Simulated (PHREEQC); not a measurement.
Dissolve 0.046 mol/kgw NaHCO3 and 4.8e-05 mol/kgw KOH at 25 °C. Closed to the air; pH follows from the charge balance.

Equilibrium calculation in PHREEQC: ion-association model, wateq4f.dat.

Give the saturation index SI = log(IAP/K) of Natron (Na2CO3:10H2O), Nahcolite (NaHCO3), before anything precipitates. Which could form?

Natron -5.19; Nahcolite -2.32. All of them are undersaturated. (pH 8.12.)
